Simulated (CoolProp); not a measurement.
A single-stage vapour-compression cycle with the fluid: evaporating at 218.15 K (dew point), condensing at 270.15 K (bubble point), superheat 0 K, subcooling 0 K, compressor efficiency 0.6, no pressure losses. The same conditions are run with several fluids, on thermodynamics alone (safety and materials aside).

Values from CoolProp's reference Helmholtz-energy equation of state of each fluid (C2F6 (R116): Lemmon 2006; isobutane: Bücker 2006; R143a: Lemmon and Jacobsen 2000; hydrogen chloride: Thol 2018; R1234ze(E): Thol 2016).

```tsv
fluid	cooling COP	pressure ratio	discharge temperature (K)	refrigerating effect (kJ/kg)	volumetric capacity (kJ/m³)
C2F6 (R116)	1.40	5.63	283.5	47.2	1200
isobutane	2.07	11.2	312.8	289	118
R143a	1.98	8.16	317.7	[?]	[?]
hydrogen chloride	1.87	5.55	[?]	314	2950
R1234ze(E)	2.02	12.6	311.5	149	146
```

Task: Some entries are withheld; supply them.

Result: 
- R143a, refrigerating effect (kJ/kg): 160
- R143a, volumetric capacity (kJ/m³): 532
- hydrogen chloride, discharge temperature (K): 429.0
